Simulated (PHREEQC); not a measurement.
A made-up water analysis in mmol/kgw, 25 °C, pH 3.28, pe 10.5: Na 6.75; K 0.725; Ca 3.02; Mg 0.755; Cl 4.43; S(6) 5.97; Si 0.272.

Na is adjusted to close the charge balance.
Valence states are taken as typed.

Equilibrium calculation in PHREEQC: ion-association model, phreeqc.dat.

Problem. Give the saturation index SI = log(IAP/K) of Chalcedony (SiO2), Quartz (SiO2), SiO2(a) (SiO2), Gypsum (CaSO4:2H2O), before anything precipitates. Which could form?

Solution. Chalcedony -0.01; Quartz +0.42; SiO2(a) -0.85; Gypsum -0.85. Supersaturated: Quartz. (pH 3.28.)
